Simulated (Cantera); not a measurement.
Cantera with NASA thermochemical tables; ideal gases at 1 bar, condensed phases pure. Values are per mole of reaction as written; species without (g) are pure solids or liquids, kept so even where they would boil at 1 bar.

O₂(g) + 2 Ca(g) → 2 CaO

| T (K) | ΔH° (kJ) | ΔS° (J/K) | ΔG° (kJ) | log10 K |
|---|---|---|---|---|
| 448 | -1622.9 | -430.7 | -1429.9 | 166.72 |
| 548 | … | … | … | … |
| 648 | … | … | … | … |
| 748 | -1614.8 | -417.0 | -1302.9 | 90.98 |
| 848 | -1611.8 | -413.3 | -1261.4 | 77.70 |
| 948 | -1608.8 | -409.9 | -1220.2 | 67.23 |

Question: What belongs in the gaps?

Answer: 
- 548, ΔH° (kJ): -1620.4
- 548, ΔS° (J/K): -425.7
- 548, ΔG° (kJ): -1387.1
- 548, log10 K: 132.22
- 648, ΔH° (kJ): -1617.6
- 648, ΔS° (J/K): -421.1
- 648, ΔG° (kJ): -1344.8
- 648, log10 K: 108.40
